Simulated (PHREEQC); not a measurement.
0.041 g of hydrous ferric oxide (600 m²/g; 0.2 weak and 0.005 strong sites per Fe, Dzombak-Morel constants, diffuse double layer) in 1 kg of water with 0.05 mol/kgw of an inert sodium salt and 0.0012 mmol/kgw PbCl2, 0.012 mmol/kgw NaAsO2 and 0.027 mmol/kgw MnCl2, at 25 °C; the pH is set by adding NaOH or the inert anion's acid. No oxygen is let in. The system is closed to CO2. Precipitation was switched off in this run.

Base run: PHREEQC, ion-association model, wateq4f.dat. Each further column changes one thing. The table gives As sorbed (%).

```
pH   base  no electrostatic term (-no_edl)  background salt from 0.05 to 0.005 mol/kgw  oxide from 0.041 to 0.21 g/kgw
---  ----  -------------------------------  ------------------------------------------  ------------------------------
4    79.5                              1.2                                        90.5                            96.0
4.5  87.1                              3.7                                        92.4                               ?
5.5  92.5                             27.0                                        93.8                            98.6
6    93.4                             52.2                                        94.0                            98.8
6.5  93.9                             75.0                                        94.1                            98.9
7.5  93.9                             92.1                                        93.8                            98.9
8    92.9                             92.7                                        92.7                            98.8
8.5  89.8                             90.1                                        89.4                            98.6
9.5  64.8                                ?                                        67.8                               ?
10   39.7                                ?                                        45.8                            88.9
```

**Question.** What belongs in the gaps?

**Answer.** 
- 4.5, oxide from 0.041 to 0.21 g/kgw: 97.6
- 9.5, no electrostatic term (-no_edl): 48.5
- 9.5, oxide from 0.041 to 0.21 g/kgw: 95.7
- 10, no electrostatic term (-no_edl): 13.0
